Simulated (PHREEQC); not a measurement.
Part of a PHREEQC output (Pitzer model, pitzer.dat) (species under 1e-09 mol/kgw left out):

```
Initial solution 1.

-----------------------------Solution composition------------------------------

	Elements           Molality       Moles

	B                 3.340e-04   3.340e-04
	Ca                1.760e-03   1.760e-03
	Cl                2.500e-02   2.500e-02
	K                 1.060e-02   1.060e-02
	Mg                1.230e-03   1.230e-03
	Na                1.200e-01   1.200e-01
	S(6)              6.310e-02   6.310e-02

----------------------------Description of solution----------------------------

                                       pH  =   2.090
                                       pe  =   4.000
    Specific Conductance (µS/cm,  24°C)  = 15515
                        Density (g/cm³)  =   1.00579
                               Volume (L)  =   1.00445
                        Activity of water  =   0.996
                 Ionic strength (mol/kgw)  =   1.969e-01
                       Mass of water (kg)  =   1.000e+00
                 Total alkalinity (eq/kg)  =  -2.437e-02
                       Temperature (°C)  =  24.00
                  Electrical balance (eq)  =   9.749e-03
 Percent error, 100*(Cat-|An|)/(Cat+|An|)  =   3.40
                               Iterations  =  11
                         Gamma iterations  =   4
                      Osmotic coefficient  =   0.84265
                         Density of water  =   0.99729
                                  Total H  = 1.110378e+02
                                  Total O  = 5.575962e+01

----------------------------Distribution of species----------------------------

                                                    MacInnes  MacInnes
                                MacInnes       Log       Log       Log    mole V
   Species          Molality    Activity  Molality  Activity     Gamma  cm³/mol

   H+              1.176e-02   8.128e-03    -1.930    -2.090    -0.160      0.00
   H2O             5.551e+01   9.965e-01     1.744    -0.002     0.000     18.06
B             3.340e-04
   B(OH)3          3.340e-04   3.275e-04    -3.476    -3.485    -0.009     39.15
Ca            1.760e-03
   Ca+2            1.760e-03   3.089e-04    -2.754    -3.510    -0.756    -17.23
Cl            2.500e-02
   Cl-             2.500e-02   1.795e-02    -1.602    -1.746    -0.144     18.42
K             1.060e-02
   K+              1.060e-02   7.407e-03    -1.975    -2.130    -0.156      9.31
Mg            1.230e-03
   Mg+2            1.230e-03   2.611e-04    -2.910    -3.583    -0.673    -20.90
Na            1.200e-01
   Na+             1.200e-01   8.576e-02    -0.921    -1.067    -0.146     -0.99
S(6)          6.310e-02
   SO4-2           5.049e-02   1.216e-02    -1.297    -1.915    -0.618     16.36
   HSO4-           1.261e-02   9.157e-03    -1.899    -2.038    -0.139     40.58

------------------------------Saturation indices-------------------------------

  Phase               SI** log IAP   log K(297 K,   1 atm)

  Arcanite         -4.28     -6.18   -1.89  K2SO4
  Bischofite      -11.69     -7.08    4.61  MgCl2:6H2O
  Borax           -24.36    -11.90   12.46  Na2(B4O5(OH)4):8H2O
  Boric_acid,s     -3.45     -3.48   -0.03  B(OH)3
  Brucite         -16.57    -27.46  -10.89  Mg(OH)2
  Carnallite      -15.38    -10.96    4.42  KMgCl3:6H2O
  Epsomite         -3.65     -5.51   -1.86  MgSO4:7H2O
  Glaserite        -7.47    -11.29   -3.82  NaK3(SO4)2
  Glauberite       -4.13     -9.47   -5.34  Na2Ca(SO4)2
  Goergeyite       -3.88    -33.30  -29.42  K2Ca5(SO4)6H2O
  Gypsum           -0.83     -5.43   -4.60  CaSO4:2H2O
  H2O(g)           -1.53     -0.00    1.53  H2O
  Halite           -4.39     -2.81    1.58  NaCl
  Hexahydrite      -3.94     -5.51   -1.57  MgSO4:6H2O
  K2B4O7:4H2O     -27.92    -14.02   13.91  K2B4O7:4H2O
  Kainite          -9.19     -9.38   -0.19  KMgClSO4:3H2O
  KB5O8:4H2O      -22.13    -17.46    4.67  KB5O8:4H2O
  Kieserite        -5.25     -5.50   -0.25  MgSO4:H2O
  Leonhardite      -4.62     -5.50   -0.89  MgSO4:4H2O
  Leonite          -7.70    -11.68   -3.98  K2Mg(SO4)2:4H2O
  MgCl2_2H2O      -21.72     -7.08   14.64  MgCl2:2H2O
  MgCl2_4H2O      -14.08     -7.08    7.00  MgCl2:4H2O
  Mirabilite       -2.78     -4.06   -1.28  Na2SO4:10H2O
  Misenite        -32.18    -42.99  -10.81  K8H6(SO4)7
  NaB5O8:5H2O     -22.29    -16.40    5.89  NaB5O8:5H2O
  NaBO2:4H2O      -12.03     -2.47    9.57  NaBO2:4H2O
  Pentahydrite     -4.22     -5.51   -1.28  MgSO4:5H2O
  Polyhalite       -8.78    -22.53  -13.74  K2MgCa2(SO4)4:2H2O
  Portlandite     -22.20    -27.39   -5.19  Ca(OH)2
  Schoenite        -7.36    -11.68   -4.33  K2Mg(SO4)2:6H2O
  Sylvite          -4.77     -3.88    0.89  KCl
  Syngenite        -5.19    -11.60   -6.41  K2Ca(SO4)2:H2O
  Thenardite       -3.75     -4.05   -0.30  Na2SO4

**For a gas, SI = log10(fugacity). Fugacity = pressure * phi / 1 atm.
  For ideal gases, phi = 1.
```

Problem. What share of the S does its main species hold, and what mean charge does dissolved S carry?

Solution. SO4-2 holds 80 % of the S; over all its species the charge per S is -1.80.

This is a speciation only: nothing precipitates in the calculation. Rows of some solids may be left out of the saturation table. The pe isn't typed and stays at its default of 4, so the indices of metals, sulfur and redox gases mean little.
